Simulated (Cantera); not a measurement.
What does this Cantera script print?

```python
import numpy as np
import cantera as ct

gas = ct.Solution("gri30.yaml")
gas.TPX = 1598, 1000000, {'C2H4': 0.025, 'O2': 0.0091, 'N2': 1}
reactor = ct.IdealGasConstPressureReactor(gas, energy="off", clone=False)
net = ct.ReactorNet([reactor])
net.rtol, net.atol = 1e-08, 1e-18
show = ['C2H4', 'O2', 'CH3', 'H2O', 'CO2']
times = np.geomspace(0.0003, 200, 14)

steps = ct.SolutionArray(gas, extra=["t"])
rows = []
print(f"{'t/s':>10s}{'T/K':>9s}{'P/Pa':>11s}" + "".join(f"{s:>11s}" for s in show))
for t in times:
    while net.time < t:
        t_next = net.step()
        steps.append(gas.state, t=t_next)
    rows.append([np.interp(t, steps.t, y) for y in (steps.T, steps.P, *steps(*show).X.T)])
    print(f"{t:10.3e}{rows[-1][0]:9.1f}{rows[-1][1]:11.4g}" + "".join(f"{x:11.3e}" for x in rows[-1][2:]))
rate = np.gradient(steps.T, steps.t)
print("integrator steps:", len(steps.t))
if steps.T.max() > steps.T[0] + 200:
    print(f"time of steepest temperature rise: {steps.t[rate.argmax()]:.4e} s")
gas.TPX = 1598, 1000000, {'C2H4': 0.025, 'O2': 0.0091, 'N2': 1}
gas.equilibrate("TP")
print(f"equilibrium (TP): T = {gas.T:.1f} K  " + "  ".join(f"{s} {gas[s].X[0]:.3e}" for s in show))
```

It prints:

```
       t/s      T/K       P/Pa       C2H4         O2        CH3        H2O        CO2
 3.000e-04   1598.0      1e+06  2.793e-03  5.717e-04  4.101e-05  3.951e-03  4.157e-04
 8.416e-04   1598.0      1e+06  1.114e-03  2.651e-04  2.047e-05  4.146e-03  4.451e-04
 2.361e-03   1598.0      1e+06  4.926e-04  1.087e-04  1.141e-05  4.248e-03  4.672e-04
 6.624e-03   1598.0      1e+06  3.708e-04  2.531e-05  8.066e-06  4.285e-03  4.898e-04
 1.858e-02   1598.0      1e+06  3.677e-04  9.643e-07  7.053e-06  4.240e-03  5.224e-04
 5.213e-02   1598.0      1e+06  3.759e-04  1.248e-10  6.504e-06  4.090e-03  5.833e-04
 1.462e-01   1598.0      1e+06  3.917e-04  2.208e-14  5.570e-06  3.785e-03  6.512e-04
 4.103e-01   1598.0      1e+06  4.106e-04  1.576e-14  4.572e-06  3.250e-03  6.087e-04
 1.151e+00   1598.0      1e+06  4.252e-04  6.879e-15  4.060e-06  2.243e-03  4.309e-04
 3.229e+00   1598.0      1e+06  4.358e-04  9.700e-16  3.779e-06  8.838e-04  1.762e-04
 9.058e+00   1598.0      1e+06  4.399e-04  8.106e-18  3.648e-06  8.285e-05  1.685e-05
 2.541e+01   1598.0      1e+06  4.402e-04  6.599e-23  3.636e-06  1.936e-07  3.905e-08
 7.129e+01   1598.0      1e+06  4.401e-04  1.713e-23  3.636e-06  7.698e-08  1.520e-08
 2.000e+02   1598.0      1e+06  4.400e-04  2.194e-23  3.635e-06  9.051e-08  1.787e-08
integrator steps: 2270
equilibrium (TP): T = 1598.0 K  C2H4 7.703e-05  O2 3.493e-23  CH3 1.568e-06  H2O 8.788e-08  CO2 1.631e-08
```

Cantera simulation using GRI-Mech 3.0 (53 species, 325 reactions); the numbers are that mechanism's predictions, not measurements. GRI-Mech 3.0 was tuned for natural gas; its chemistry of ethylene as a main component is partial and can be far from experiment. GRI-Mech 3.0 stops at C3 and has no aromatics, soot or wall deposition, so with more carbon than oxygen in the feed, carbon stays in small species such as C2H2 where larger ones or solid carbon would form.
